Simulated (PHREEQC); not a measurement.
PHREEQC input (ion-association model, wateq4f.dat):

```
SOLUTION 1
  temp 2.2
  units mol/kgw
  pH 7 charge
  F 0.05289
  K 0.00089
END
```

Output (species under 1e-10 mol/kgw left out):

```
Initial solution 1.

-----------------------------Solution composition------------------------------

	Elements           Molality       Moles

	F                 5.289e-02   5.289e-02
	K                 8.900e-04   8.900e-04

----------------------------Description of solution----------------------------

                                       pH  =   2.251      Charge balance
                                       pe  =   4.000
                        Activity of water  =   0.999
                 Ionic strength (mol/kgw)  =   6.941e-03
                       Mass of water (kg)  =   1.000e+00
                 Total alkalinity (eq/kg)  =  -5.200e-02
                       Temperature (°C)  =   2.20
                  Electrical balance (eq)  =  -1.392e-13
 Percent error, 100*(Cat-|An|)/(Cat+|An|)  =  -0.00
                               Iterations  =   8
                                  Total H  = 1.110644e+02
                                  Total O  = 5.550622e+01

----------------------------Distribution of species----------------------------

                                               Log       Log       Log    mole V
   Species          Molality    Activity  Molality  Activity     Gamma  cm³/mol

   H+              6.051e-03   5.609e-03    -2.218    -2.251    -0.033      0.00
   H2O             5.551e+01   9.991e-01     1.744    -0.000     0.000     18.02
F             5.289e-02
   HF              3.296e-02   3.302e-02    -1.482    -1.481     0.001     (0)
   F-              6.316e-03   5.794e-03    -2.200    -2.237    -0.037     (0)
   H2F2            6.180e-03   6.190e-03    -2.209    -2.208     0.001     (0)
   HF2-            6.254e-04   5.737e-04    -3.204    -3.241    -0.037     (0)
K             8.900e-04
   K+              8.900e-04   8.166e-04    -3.051    -3.088    -0.037     (0)

------------------------------Saturation indices-------------------------------

  Phase               SI** log IAP   log K(275 K,   1 atm)

  H2(g)           -12.50    -15.55   -3.04  H2
  H2O(g)           -2.15     -0.00    2.15  H2O
  O2(g)           -66.57    -69.26   -2.68  O2

**For a gas, SI = log10(fugacity). Fugacity = pressure * phi / 1 atm.
  For ideal gases, phi = 1.
```

No solid was allowed to form. wateq4f.dat counts part of the HF as a dimer, H2F2, which phreeqc.dat doesn't know; its constant is uncertain. At this temperature some constants are extrapolated from 25 °C, and those without enthalpy data are left unchanged. Rows of some solids may be left out of the saturation table. The pe isn't typed and stays at its default of 4, so the indices of metals, sulfur and redox gases mean little. Solids whose constants lack an enthalpy keep their 25 °C log K in the table.
